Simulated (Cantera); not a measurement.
## Dilute partial oxidation

An isothermal, constant-pressure homogeneous reactor starts with 2.78 % C2H6, 1.25 % O2, 96.0 % N2, at 1498 K and 3750 Torr.

Detailed kinetics in Cantera: GRI-Mech 3.0 (53 species, 325 reactions). GRI-Mech 3.0 stops at C3 and has no aromatics, soot or wall deposition, so with more carbon than oxygen in the feed, carbon stays in small species such as C2H2 where larger ones or solid carbon would form.

```csv
t (s),x C2H6,x O2,x HCO,x OH,x CO,x NO,x CH4
6.00e-5,0.0142,0.0106,1.18e-6,3.36e-6,0.000804,1.69e-9,0.00189
0.000360,0.000307,0.00210,1.79e-7,5.81e-7,0.0106,1.64e-8,0.00620
0.00216,3.36e-5,0.000417,4.23e-9,5.12e-8,0.0136,1.12e-8,0.00730
0.0129,5.89e-6,7.17e-5,3.48e-10,1.32e-8,0.0141,8.60e-9,0.00747
0.0775,3.27e-6,5.75e-7,1.71e-10,8.90e-9,0.0141,4.90e-9,0.00734
0.464,2.78e-6,<1e-12,1.75e-10,8.44e-9,0.0140,2.46e-10,0.00664
2.78,2.15e-6,<1e-12,1.99e-10,7.25e-9,0.0149,2.07e-11,0.00550
16.7,2.08e-6,<1e-12,2.65e-10,3.58e-9,0.0189,9.44e-12,0.00558
100,2.03e-6,<1e-12,3.41e-10,1.79e-10,0.0233,<1e-12,0.00574
```
x: mole fraction; the columns are a selection and need not sum to one.

Equilibrium at this temperature and pressure: C2H6 4.70e-7, O2 <1e-12, HCO 3.59e-10, OH <1e-12, CO 0.0234, NO <1e-12, CH4 0.00288 (gas phase only).
